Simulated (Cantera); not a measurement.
Standard-state values (1 bar) from the NASA 1993 polynomials, evaluated with Cantera. Values are per mole of reaction as written; species without (g) are pure solids or liquids, kept so even where they would boil at 1 bar. VN, VO: taken at fixed stoichiometry.

9 H₂(g) + 6 NO(g) + 4 VO ⇌ 6 NH₃(g) + 2 V₂O₅

| T (K) | ΔH° (kJ) | ΔS° (J/K) | ΔG° (kJ) | log10 K |
|---|---|---|---|---|
| 773 | ___ | ___ | ___ | ___ |
| 798 | ___ | ___ | ___ | ___ |
| 823 | -2235.2 | -1262.6 | -1196.1 | 75.91 |
| 848 | -2235.9 | -1263.4 | -1164.5 | 71.73 |
| 873 | -2236.5 | -1264.2 | -1132.9 | 67.78 |
| 898 | -2237.1 | -1264.8 | -1101.3 | 64.06 |
| 923 | ___ | ___ | ___ | ___ |

Fill in the missing entries.


- 773, ΔH° (kJ): -2233.7
- 773, ΔS° (J/K): -1260.7
- 773, ΔG° (kJ): -1259.2
- 773, log10 K: 85.08
- 798, ΔH° (kJ): -2234.5
- 798, ΔS° (J/K): -1261.7
- 798, ΔG° (kJ): -1227.6
- 798, log10 K: 80.35
- 923, ΔH° (kJ): -2237.7
- 923, ΔS° (J/K): -1265.4
- 923, ΔG° (kJ): -1069.7
- 923, log10 K: 60.53
